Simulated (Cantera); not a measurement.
Source: NASA polynomial tables (part measured, part estimated), evaluated in Cantera. Values are per mole of reaction as written; species without (g) are pure solids or liquids, kept so even where they would boil at 1 bar.

3 Cl₂(g) + 8 NH₃(g) → 6 NH₄Cl + N₂(g)

| T (K) | ΔH° (kJ) | ΔS° (J/K) | ΔG° (kJ) | log10 K |
|---|---|---|---|---|
| 300 | [?] | [?] | [?] | [?] |
| 548 | -1449.7 | -1283.4 | -746.4 | 71.14 |
| 598 | -1441.8 | -1269.7 | -682.6 | 59.62 |
| 648 | -1432.9 | -1255.4 | -619.4 | 49.93 |
| 698 | [?] | [?] | [?] | [?] |
| 748 | [?] | [?] | [?] | [?] |

### Question
Some entries are withheld; supply them.

### Answer

- 300, ΔH° (kJ): -1519.5
- 300, ΔS° (J/K): -1448.9
- 300, ΔG° (kJ): -1084.8
- 300, log10 K: 188.88
- 698, ΔH° (kJ): -1423.0
- 698, ΔS° (J/K): -1240.6
- 698, ΔG° (kJ): -557.0
- 698, log10 K: 41.69
- 748, ΔH° (kJ): -1412.0
- 748, ΔS° (J/K): -1225.4
- 748, ΔG° (kJ): -495.4
- 748, log10 K: 34.59
